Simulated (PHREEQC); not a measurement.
A made-up water analysis in mg/kgw, 25 °C, pH 2.81, pe 11.4: Na 28; K 22.2; Ca 188; Mg 52.6; Cl 192; S(6) as SO4 651; Si as SiO2 0.711; Ba 2.2.

Valence states are taken as typed.

Model: ion-association model, phreeqc.dat, run in PHREEQC.

The ionic strength comes out as 0.0249 mol/kgw, the specific conductance comes out as 2150 µS/cm and the total alkalinity is -2.23 meq/kg. The charge-balance error is -4.1 %.

```tsv
species	molality	activity	log γ
Cl-	0.00542	0.00464	-0.067
SO4-2	0.00475	0.00263	-0.256
Ca+2	0.00371	0.00208	-0.251
H+	0.00176	0.00155	-0.055
Mg+2	0.00161	0.000912	-0.245
Na+	0.00120	0.00104	-0.064
CaSO4	0.000967	0.000973	0.002
MgSO4	0.000559	0.000562	0.002
K+	0.000558	0.000477	-0.068
HSO4-	0.000461	0.000396	-0.066
NaSO4-	1.58e-5	1.37e-5	-0.063
H4SiO4	1.18e-5	1.19e-5	0.002
CaHSO4+	1.15e-5	9.90e-6	-0.066
KSO4-	1.02e-5	8.81e-6	-0.063
```

This is a speciation only: nothing precipitates in the calculation. The solution is supersaturated, for example in Barite, so a real one may precipitate; this is no full list.
